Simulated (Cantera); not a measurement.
An adiabatic, constant-pressure homogeneous reactor starts with C3H8 : O2 : N2 : H2O = 1 : 9.26 : 31.5 : 3.2 (molar parts), equivalence ratio 0.54, at 1325 K and 0.860 bar. Integrator tolerance rtol = 1e-08.

Detailed kinetics in Cantera: GRI-Mech 3.0 (53 species, 325 reactions). GRI-Mech 3.0 was tuned for natural gas; its chemistry of propane as a main component is partial and can be far from experiment.

Problem. What does this change do: O2 9.26 to 4.6 parts?

Solution. 
```csv
quantity,before,after
time of steepest temperature rise,0.670 ms,1.15 ms
temperature at 9.00 s,2343 K,2350 K
equilibrium temperature,2343 K,2350 K
x(C3H8) at 9.00 s,<1e-12 (gas-phase equilibrium <1e-12),<1e-12 (gas-phase equilibrium <1e-12)
x(O2) at 9.00 s,0.0864 (gas-phase equilibrium 0.0864),0.00253 (gas-phase equilibrium 0.00253)
x(H2O) at 9.00 s,0.150 (gas-phase equilibrium 0.150),0.160 (gas-phase equilibrium 0.160)
x(CH2) at 9.00 s,<1e-12 (gas-phase equilibrium <1e-12),<1e-12 (gas-phase equilibrium <1e-12)
x(H2O2) at 9.00 s,2.01e-7 (gas-phase equilibrium 2.01e-7),3.72e-8 (gas-phase equilibrium 3.72e-8)
x(CH2CO) at 9.00 s,<1e-12 (gas-phase equilibrium <1e-12),<1e-12 (gas-phase equilibrium <1e-12)
x(HCO) at 9.00 s,2.67e-10 (gas-phase equilibrium 2.67e-10),3.69e-9 (gas-phase equilibrium 3.69e-9)
```
